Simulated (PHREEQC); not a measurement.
Part of a PHREEQC output (ion-association model, wateq4f.dat) (species under 1e-09 mol/kgw left out):

```
Initial solution 1.

-----------------------------Solution composition------------------------------

	Elements           Molality       Moles

	C(4)              1.400e-03   1.400e-03
	Cu(2)             1.900e-03   1.900e-03
	N(5)              1.400e-04   1.400e-04
	S(6)              1.900e-03   1.900e-03

----------------------------Description of solution----------------------------

                                       pH  =   4.023      Charge balance
                                       pe  =   4.000
                        Activity of water  =   1.000
                 Ionic strength (mol/kgw)  =   6.330e-03
                       Mass of water (kg)  =   1.000e+00
                 Total alkalinity (eq/kg)  =  -1.400e-04
                       Total CO2 (mol/kg)  =   1.400e-03
                       Temperature (°C)  =  85.00
                  Electrical balance (eq)  =   8.555e-12
 Percent error, 100*(Cat-|An|)/(Cat+|An|)  =   0.00
                               Iterations  =   7
                                  Total H  = 1.110126e+02
                                  Total O  = 5.551705e+01

----------------------------Distribution of species----------------------------

                                               Log       Log       Log    mole V
   Species          Molality    Activity  Molality  Activity     Gamma  cm³/mol

   H+              1.033e-04   9.486e-05    -3.986    -4.023    -0.037      0.00
   OH-             3.515e-09   3.191e-09    -8.454    -8.496    -0.042     (0)
   H2O             5.551e+01   9.999e-01     1.744    -0.000     0.000     18.60
C(4)          1.400e-03
   CO2             1.389e-03   1.391e-03    -2.857    -2.857     0.001     (0)
   HCO3-           7.070e-06   6.446e-06    -5.151    -5.191    -0.040     (0)
   CuHCO3+         3.865e-06   3.513e-06    -5.413    -5.454    -0.042     (0)
   CuCO3           2.945e-08   2.949e-08    -7.531    -7.530     0.001     (0)
Cu(2)         1.900e-03
   Cu+2            1.566e-03   1.087e-03    -2.805    -2.964    -0.158     (0)
   CuSO4           3.278e-04   3.283e-04    -3.484    -3.484     0.001     (0)
   CuHCO3+         3.865e-06   3.513e-06    -5.413    -5.454    -0.042     (0)
   Cu2(OH)2+2      1.201e-06   8.191e-07    -5.921    -6.087    -0.166     (0)
   CuOH+           1.261e-07   1.146e-07    -6.899    -6.941    -0.042     (0)
   CuCO3           2.945e-08   2.949e-08    -7.531    -7.530     0.001     (0)
   Cu(OH)2         2.521e-09   2.525e-09    -8.598    -8.598     0.001     (0)
N(5)          1.400e-04
   NO3-            1.400e-04   1.269e-04    -3.854    -3.896    -0.043     (0)
S(6)          1.900e-03
   SO4-2           1.522e-03   1.047e-03    -2.818    -2.980    -0.162     (0)
   CuSO4           3.278e-04   3.283e-04    -3.484    -3.484     0.001     (0)
   HSO4-           5.024e-05   4.571e-05    -4.299    -4.340    -0.041     (0)

------------------------------Saturation indices-------------------------------

  Phase               SI** log IAP   log K(358 K,   1 atm)

  Antlerite        -4.07      4.22    8.29  Cu3(OH)4SO4
  Azurite          -3.14     -3.18   -0.04  Cu3(OH)2(CO3)2
  Brochantite      -6.04      9.30   15.34  Cu4(OH)6SO4
  Chalcanthite     -3.48     -5.94   -2.46  CuSO4:5H2O
  CO2(g)           -0.93     -2.86   -1.92  CO2
  Cu(OH)2          -1.69      5.08    6.77  Cu(OH)2
  Cu2(OH)3NO3      -4.86      2.25    7.11  Cu2(OH)3NO3
  CuCO3            -4.63    -14.26   -9.63  CuCO3
  CuOCuSO4         -8.02     -0.86    7.16  CuO:CuSO4
  CuSO4            -6.73     -5.94    0.78  CuSO4
  H2(g)           -16.05    -19.41   -3.37  H2
  H2O(g)           -0.22     -0.00    0.22  H2O
  Langite          -2.62      9.30   11.93  Cu4(OH)6SO4:H2O
  Malachite        -1.77      0.95    2.72  Cu2(OH)2CO3
  O2(g)           -34.33    -37.44   -3.11  O2
  Tenorite         -0.67      5.08    5.75  CuO

**For a gas, SI = log10(fugacity). Fugacity = pressure * phi / 1 atm.
  For ideal gases, phi = 1.
```

Q: What share of the Cu does its main species hold, and what mean charge does dissolved Cu carry?

A: Cu+2 holds 82 % of the Cu; over all its species the charge per Cu is 1.65.

Precipitation was switched off in this run. Species that the database lacks are ignored. Away from 25 °C the constants follow the database's enthalpies or fits; those with neither stay at their 25 °C values. Rows of some solids may be left out of the saturation table. The pe isn't typed and stays at its default of 4, so the indices of metals, sulfur and redox gases mean little. Solids whose constants lack an enthalpy keep their 25 °C log K in the table.
